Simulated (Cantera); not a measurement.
# Equilibrium for titanium nitride, carbide and oxide coatings: Ti(NMe₂)₄ + NH₃

Feed: 1 mol Ti(NMe₂)₄, 16 mol NH₃, at 2150 K and 17.0 mbar.

Method: chemical equilibrium by Gibbs-energy minimisation in Cantera with the NASA 1993 tables (ideal gas, pure condensed phases). Candidate condensed phases: C, C₆H₆, C₇H₈, C₈H₁₈, Ti, TiC, TiN; 93 gas species. The feed counts by its element totals alone. TiC: taken at fixed stoichiometry. Equilibrium is a limit: real reactors are often held back by kinetics, nucleation or transport.

```yaml
x(H₂): 0.751
x(N₂): 0.209
x(H): 0.0280
x(HCN): 0.0101
x(C₂H₂ (acetylene)): 0.00145
x(HNC): 0.000740
x(CN): 1.22e-5
x(CH₄): 2.81e-6
x(CH₃): 2.03e-6
n(C(graphite)): 6.36 mol
n(TiC(s)): 1.000 mol
gas_amount: 46.65 mol
log10 activity of Ti(l) (absent): -3.74
```
